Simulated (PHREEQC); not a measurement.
Predominance of As at 25 °C: total As 5e-05 mol/kgw, in an inert sodium salt; pH is set by adding NaOH or an inert acid, and the ionic strength runs from 0.10 to 0.24 mol/kgw over the map. No CO2 enters from the air. The second axis is pe, inside the stability field of water, with full redox equilibrium. Solids allowed: Arsenolite, As_native. Others were left out.  Each point names the form that holds most of the As.

Equilibrium calculation in PHREEQC: ion-association model, wateq4f.dat.

**Question.** Which form predominates at each of these points? (1) pH 9, pe 3 (Eh 0.18 V); (2) pH 13, pe 6 (Eh 0.35 V); (3) pH 1, pe 18 (Eh 1.06 V); (4) pH 5, pe 7 (Eh 0.41 V); (5) pH 5, pe 0 (Eh 0.00 V).

**Answer.** (1) HAsO4-2; (2) AsO4-3; (3) H3AsO4 (aq); (4) H2AsO4-; (5) H3AsO3 (aq).

Phases and species missing from the database can't appear, and slow reactions may keep a real system off this map.
